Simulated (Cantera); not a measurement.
## Metals in furnace atmospheres: Ni + H2S + N2

Charge: 1 mol Ni, 0.052 mol H2S, 9 mol N2.

Cantera equilibrium calculation (NASA polynomials, part measured and part estimated; ideal gas, pure solids and liquids). Candidate condensed phases: Ni, NiS, NiS2, Ni3S2, Ni3S4, S; 17 gas species. Metal and sulfide melt together well below either melting point, which pure phases cannot show. Mutual solubility and eutectic melting of coexisting phases are not modelled. Kinetics and transport are ignored.

Stable condensed phases:

```
T in °C \ P in Pa
              10      35     120     440    1600    5500   19000   68000  240000  850000 3000000
   1075        A       A       B       B       B       B       B       B       B       B       B
   1025        A       B       B       B       B       B       B       B       B       B       B
    975        B       B       B       B       B       B       B       B       B       B       B
    925        B       B       B       B       B       B       B       B       B       B       B
    875        B       B       B       B       B       B       B       B       B       B       B
    825        B       B       B       B       B       B       B       B       B       B       B
    775        B       B       B       B       B       B       B       B       B       B       B
    725        B       B       B       B       B       B       B       B       B       B       B
    675        B       B       B       B       B       B       B       B       B       B       B
```

A: Ni; B: Ni + Ni3S2.
